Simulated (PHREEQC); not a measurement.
Part of a PHREEQC output (ion-association model, wateq4f.dat) (species under 1e-09 mol/kgw left out):

```
Initial solution 1.

-----------------------------Solution composition------------------------------

	Elements           Molality       Moles

	Cl                2.838e-02   2.838e-02
	F                 3.840e-04   3.840e-04
	N(-3)             2.700e-02   2.700e-02
	Pb                6.900e-04   6.900e-04
	Si                6.400e-05   6.400e-05

----------------------------Description of solution----------------------------

                                       pH  =   3.586      Charge balance
                                       pe  =   4.000
                        Activity of water  =   0.999
                 Ionic strength (mol/kgw)  =   2.887e-02
                       Mass of water (kg)  =   1.000e+00
                 Total alkalinity (eq/kg)  =  -3.840e-04
                       Temperature (°C)  =  20.00
                  Electrical balance (eq)  =  -2.338e-17
 Percent error, 100*(Cat-|An|)/(Cat+|An|)  =  -0.00
                               Iterations  =   6
                                  Total H  = 1.111211e+02
                                  Total O  = 5.550647e+01

----------------------------Distribution of species----------------------------

                                               Log       Log       Log    mole V
   Species          Molality    Activity  Molality  Activity     Gamma  cm³/mol

   H+              2.958e-04   2.592e-04    -3.529    -3.586    -0.057      0.00
   H2O             5.551e+01   9.990e-01     1.744    -0.000     0.000     18.05
Cl            2.838e-02
   Cl-             2.813e-02   2.386e-02    -1.551    -1.622    -0.071     (0)
   PbCl+           2.326e-04   1.984e-04    -3.633    -3.702    -0.069     (0)
   PbCl2           8.198e-06   8.252e-06    -5.086    -5.083     0.003     (0)
   PbCl3-          1.777e-07   1.516e-07    -6.750    -6.819    -0.069     (0)
   PbCl4-2         3.145e-09   1.665e-09    -8.502    -8.779    -0.276     (0)
F             3.840e-04
   F-              2.944e-04   2.495e-04    -3.531    -3.603    -0.072     (0)
   HF              8.813e-05   8.872e-05    -4.055    -4.052     0.003     (0)
   PbF+            1.232e-06   1.051e-06    -5.909    -5.978    -0.069     (0)
   HF2-            9.610e-08   8.143e-08    -7.017    -7.089    -0.072     (0)
   H2F2            2.435e-08   2.451e-08    -7.613    -7.611     0.003     (0)
   PbF2            5.318e-09   5.354e-09    -8.274    -8.271     0.003     (0)
N(-3)         2.700e-02
   NH4+            2.700e-02   2.303e-02    -1.569    -1.638    -0.069     (0)
   NH3             3.534e-08   3.534e-08    -7.452    -7.452     0.000     (0)
Pb            6.900e-04
   Pb+2            4.477e-04   2.370e-04    -3.349    -3.625    -0.276     (0)
   PbCl+           2.326e-04   1.984e-04    -3.633    -3.702    -0.069     (0)
   PbCl2           8.198e-06   8.252e-06    -5.086    -5.083     0.003     (0)
   PbF+            1.232e-06   1.051e-06    -5.909    -5.978    -0.069     (0)
   PbCl3-          1.777e-07   1.516e-07    -6.750    -6.819    -0.069     (0)
   PbOH+           2.088e-08   1.781e-08    -7.680    -7.749    -0.069     (0)
   PbF2            5.318e-09   5.354e-09    -8.274    -8.271     0.003     (0)
   PbCl4-2         3.145e-09   1.665e-09    -8.502    -8.779    -0.276     (0)
Si            6.400e-05
   H4SiO4          6.400e-05   6.443e-05    -4.194    -4.191     0.003     (0)

------------------------------Saturation indices-------------------------------

  Phase               SI** log IAP   log K(293 K,   1 atm)

  Chalcedony       -0.58     -4.19   -3.61  SiO2
  Cotunnite        -2.03     -6.87   -4.84  PbCl2
  Cristobalite     -0.53     -4.19   -3.66  SiO2
  H2(g)           -15.17    -18.30   -3.13  H2
  H2O(g)           -1.64     -0.00    1.64  H2O
  Litharge         -9.38      3.55   12.92  PbO
  Massicot         -9.57      3.55   13.12  PbO
  Matlockite        0.68     -8.85   -9.53  PbClF
  Minium          -49.16     25.81   74.97  Pb3O4
  NH3(g)           -9.32     -7.45    1.87  NH3
  O2(g)           -54.57    -57.42   -2.85  O2
  Pb(OH)2          -4.78      3.55    8.32  Pb(OH)2
  Pb2O(OH)2       -19.11      7.09   26.20  PbO:Pb(OH)2
  Pb2O3           -38.77     22.27   61.04  Pb2O3
  Pb2SiO4         -17.18      2.90   20.09  Pb2SiO4
  PbF2             -3.40    -10.83   -7.43  PbF2
  PbMetal         -15.89    -11.63    4.26  Pb
  PbO:0.3H2O       -9.43      3.55   12.98  PbO:0.33H2O
  PbSiO3           -8.08     -0.64    7.44  PbSiO3
  Plattnerite     -31.47     18.72   50.18  PbO2
  Quartz           -0.13     -4.19   -4.06  SiO2
  Silicagel        -1.12     -4.19   -3.07  SiO2
  SiO2(a)          -1.44     -4.19   -2.75  SiO2

**For a gas, SI = log10(fugacity). Fugacity = pressure * phi / 1 atm.
  For ideal gases, phi = 1.
```

What share of the Pb does its main species hold, and what mean charge does dissolved Pb carry?

Pb+2 holds 65 % of the Pb; over all its species the charge per Pb is 1.64.

No solid was allowed to form. Saturation is exceeded, for instance for Matlockite; the values hold only as long as no solid forms. SiF6-2 is the database's only silicon fluoride. Rows of some solids may be left out of the saturation table. The pe isn't typed and stays at its default of 4, so the indices of metals, sulfur and redox gases mean little.
